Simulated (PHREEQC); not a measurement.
PHREEQC input (ion-association model, phreeqc.dat):

```
SOLUTION 1
  temp 94
  units mmol/kgw
  pH 7 charge
  P 14
  Na 14.22
  S(6) 0.11
END
```

Output (species under 1e-10 mol/kgw left out):

```
Initial solution 1.

-----------------------------Solution composition------------------------------

	Elements           Molality       Moles

	Na                1.422e-02   1.422e-02
	P                 1.400e-02   1.400e-02
	S(6)              1.100e-04   1.100e-04

----------------------------Description of solution----------------------------

                                       pH  =   4.705      Charge balance
                                       pe  =   4.000
    Specific Conductance (µS/cm,  94°C)  = 3180
                        Density (g/cm³)  =   0.96381
                               Volume (L)  =   1.03931
                        Activity of water  =   1.000
                 Ionic strength (mol/kgw)  =   1.443e-02
                       Mass of water (kg)  =   1.000e+00
                 Total alkalinity (eq/kg)  =  -9.814e-14
                       Temperature (°C)  =  94.00
                  Electrical balance (eq)  =   3.548e-13
 Percent error, 100*(Cat-|An|)/(Cat+|An|)  =   0.00
                               Iterations  =   9
                                  Total H  = 1.110404e+02
                                  Total O  = 5.556266e+01

----------------------------Distribution of species----------------------------

                                               Log       Log       Log    mole V
   Species          Molality    Activity  Molality  Activity     Gamma  cm³/mol

   H+              2.221e-05   1.971e-05    -4.654    -4.705    -0.052      0.00
   OH-             2.698e-08   2.339e-08    -7.569    -7.631    -0.062     -5.28
   H2O             5.551e+01   9.995e-01     1.744    -0.000     0.000     18.72
Na            1.422e-02
   Na+             1.421e-02   1.239e-02    -1.847    -1.907    -0.060      0.39
   NaSO4-          6.061e-06   5.302e-06    -5.217    -5.276    -0.058      7.76
   NaHPO4-         1.442e-06   1.261e-06    -5.841    -5.899    -0.058     33.40
P             1.400e-02
   H2PO4-          1.384e-02   1.211e-02    -1.859    -1.917    -0.058     30.77
   HPO4-2          8.984e-05   5.221e-05    -4.047    -4.282    -0.236      1.56
   H3PO4           6.828e-05   6.851e-05    -4.166    -4.164     0.001     49.29
   NaHPO4-         1.442e-06   1.261e-06    -5.841    -5.899    -0.058     33.40
S(6)          1.100e-04
   SO4-2           1.031e-04   5.986e-05    -3.987    -4.223    -0.236     14.20
   NaSO4-          6.061e-06   5.302e-06    -5.217    -5.276    -0.058      7.76
   HSO4-           8.130e-07   7.067e-07    -6.090    -6.151    -0.061     41.10

------------------------------Saturation indices-------------------------------

  Phase               SI** log IAP   log K(367 K,   1 atm)

  H2(g)           -17.69    -20.80   -3.11  H2
  H2O(g)           -0.10     -0.00    0.10  H2O
  O2(g)           -29.58    -32.69   -3.11  O2

**For a gas, SI = log10(fugacity). Fugacity = pressure * phi / 1 atm.
  For ideal gases, phi = 1.
```

This is a speciation only: nothing precipitates in the calculation. Species that the database lacks are ignored. At this temperature some constants are extrapolated from 25 °C, and those without enthalpy data are left unchanged. Rows of some solids may be left out of the saturation table. The pe isn't typed and stays at its default of 4, so the indices of metals, sulfur and redox gases mean little. Solids whose constants lack an enthalpy keep their 25 °C log K in the table.
